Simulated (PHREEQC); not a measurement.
Part of a PHREEQC output (ion-association model, wateq4f.dat) (species under 1e-09 mol/kgw left out):

```
Initial solution 1.

-----------------------------Solution composition------------------------------

	Elements           Molality       Moles

	Ag                1.600e-03   1.600e-03
	Cl                5.500e-04   5.500e-04
	Cu(2)             7.600e-02   7.600e-02
	F                 1.600e-03   1.600e-03
	K                 1.900e-02   1.900e-02
	N(5)              1.520e-01   1.520e-01
	Na                5.500e-04   5.500e-04

----------------------------Description of solution----------------------------

                                       pH  =   5.352      Charge balance
                                       pe  =   4.000
                        Activity of water  =   0.996
                 Ionic strength (mol/kgw)  =   2.194e-01
                       Mass of water (kg)  =   1.000e+00
                 Total alkalinity (eq/kg)  =   1.900e-02
                       Temperature (°C)  =  40.00
                  Electrical balance (eq)  =  -6.022e-16
 Percent error, 100*(Cat-|An|)/(Cat+|An|)  =  -0.00
                               Iterations  =   8
                                  Total H  = 1.110315e+02
                                  Total O  = 5.598123e+01

----------------------------Distribution of species----------------------------

                                               Log       Log       Log    mole V
   Species          Molality    Activity  Molality  Activity     Gamma  cm³/mol

   H+              5.628e-06   4.445e-06    -5.250    -5.352    -0.103      0.00
   OH-             9.256e-09   6.416e-09    -8.034    -8.193    -0.159     (0)
   H2O             5.551e+01   9.959e-01     1.744    -0.002     0.000     18.16
Ag            1.600e-03
   Ag+             1.295e-03   9.538e-04    -2.888    -3.021    -0.133     (0)
   AgCl            2.500e-04   2.630e-04    -3.602    -3.580     0.022     (0)
   AgNO3           4.804e-05   5.053e-05    -4.318    -4.296     0.022     (0)
   AgCl2-          5.934e-06   4.372e-06    -5.227    -5.359    -0.133     (0)
   AgF             1.358e-06   1.429e-06    -5.867    -5.845     0.022     (0)
   AgCl3-2         3.927e-09   1.157e-09    -8.406    -8.937    -0.531     (0)
Cl            5.500e-04
   Cl-             2.633e-04   1.839e-04    -3.580    -3.735    -0.156     (0)
   AgCl            2.500e-04   2.630e-04    -3.602    -3.580     0.022     (0)
   CuCl+           2.476e-05   1.746e-05    -4.606    -4.758    -0.152     (0)
   AgCl2-          5.934e-06   4.372e-06    -5.227    -5.359    -0.133     (0)
   AgCl3-2         3.927e-09   1.157e-09    -8.406    -8.937    -0.531     (0)
   CuCl2           1.914e-09   2.013e-09    -8.718    -8.696     0.022     (0)
Cu(2)         7.600e-02
   Cu+2            5.657e-02   1.753e-02    -1.247    -1.756    -0.509     (0)
   Cu2(OH)2+2      9.461e-03   2.787e-03    -2.024    -2.555    -0.531     (0)
   CuF+            4.057e-04   2.989e-04    -3.392    -3.524    -0.133     (0)
   CuOH+           5.568e-05   3.928e-05    -4.254    -4.406    -0.152     (0)
   CuCl+           2.476e-05   1.746e-05    -4.606    -4.758    -0.152     (0)
   Cu(OH)2         1.748e-05   1.839e-05    -4.757    -4.736     0.022     (0)
   CuCl2           1.914e-09   2.013e-09    -8.718    -8.696     0.022     (0)
F             1.600e-03
   F-              1.186e-03   8.219e-04    -2.926    -3.085    -0.159     (0)
   CuF+            4.057e-04   2.989e-04    -3.392    -3.524    -0.133     (0)
   HF              6.879e-06   7.236e-06    -5.162    -5.141     0.022     (0)
   AgF             1.358e-06   1.429e-06    -5.867    -5.845     0.022     (0)
   NaF             1.811e-07   1.905e-07    -6.742    -6.720     0.022     (0)
   HF2-            3.602e-08   2.496e-08    -7.444    -7.603    -0.159     (0)
K             1.900e-02
   K+              1.900e-02   1.327e-02    -1.721    -1.877    -0.156     (0)
N(5)          1.520e-01
   NO3-            1.520e-01   1.033e-01    -0.818    -0.986    -0.168     (0)
   AgNO3           4.804e-05   5.053e-05    -4.318    -4.296     0.022     (0)
Na            5.500e-04
   Na+             5.498e-04   4.028e-04    -3.260    -3.395    -0.135     (0)
   NaF             1.811e-07   1.905e-07    -6.742    -6.720     0.022     (0)

------------------------------Saturation indices-------------------------------

  Phase               SI** log IAP   log K(313 K,   1 atm)

  Ag2O             -7.55      4.66   12.21  Ag2O
  AgF:4H2O         -6.81     -6.11    0.70  AgF:4H2O
  AgMetal           5.60     -7.02  -12.62  Ag
  Atacamite         2.12      8.80    6.68  Cu2(OH)3Cl
  Cerargyrite       2.44     -6.76   -9.20  AgCl
  Cu(OH)2           0.84      8.94    8.10  Cu(OH)2
  Cu2(OH)3NO3       2.92     11.55    8.63  Cu2(OH)3NO3
  CuF2             -6.84     -7.93   -1.09  CuF2
  CuF2:2H2O        -3.25     -7.93   -4.68  CuF2:2H2O
  H2(g)           -18.70    -21.92   -3.21  H2
  H2O(g)           -1.14     -0.00    1.14  H2O
  Halite           -8.74     -7.13    1.61  NaCl
  Melanothallite  -12.52     -9.23    3.30  CuCl2
  O2(g)           -40.96    -43.94   -2.98  O2
  Tenorite          1.86      8.95    7.08  CuO

**For a gas, SI = log10(fugacity). Fugacity = pressure * phi / 1 atm.
  For ideal gases, phi = 1.
```

What share of the Cl does its main species hold, and what mean charge does dissolved Cl carry?

Cl- holds 48 % of the Cl; over all its species the charge per Cl is -0.44.

This is a speciation only: nothing precipitates in the calculation. Examples of supersaturated solids here: Cerargyrite, Cu2(OH)3NO3. Others may be too. Constants without temperature data keep their 25 °C values here. Rows of some solids may be left out of the saturation table. The pe isn't typed and stays at its default of 4, so the indices of metals, sulfur and redox gases mean little. Solids whose constants lack an enthalpy keep their 25 °C log K in the table.
